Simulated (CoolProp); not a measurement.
The fluid at 293.15 K and 0.0265 MPa expands adiabatically to 0.0148 MPa with isentropic efficiency 0.8. The same conditions are run with several fluids, on thermodynamics alone (safety and materials aside).

Model: reference Helmholtz-energy equation of state of each fluid (isopentane: Lemmon 2006; ammonia: Gao 2020; propylene: Lemmon 2013; isobutene: Lemmon 2005; R1234ze(E): Thol 2016), in CoolProp.

| fluid | work (kJ/kg) | final temperature (K) | final density (kg/m³) |
|---|---|---|---|
| isopentane | 15.3 | 283.3 | 0.457 |
| ammonia | 62.1 | 262.8 | 0.116 |
| propylene | 25.9 | 275.5 | 0.273 |
| isobutene | 19.6 | 280.2 | 0.358 |
| R1234ze(E) | 9.66 | 281.7 | 0.724 |
